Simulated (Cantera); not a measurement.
Source: NASA polynomial tables (part measured, part estimated), evaluated in Cantera. Values are per mole of reaction as written; species without (g) are pure solids or liquids, kept so even where they would boil at 1 bar.

### Question
Between 425 and 775 K, where is each reaction favourable under standard conditions?
- N2(g) + 6 Li(g) + 8 HCl(g) = 6 LiCl(g) + 2 NH4Cl

### Answer
- N2(g) + 6 Li(g) + 8 HCl(g) = 6 LiCl(g) + 2 NH4Cl: ΔG° is -1574 kJ at 425 K and -1215 kJ at 775 K; it stays negative (K > 1). ΔH° is -2000 kJ and ΔS° -1012 J/K at 775 K.
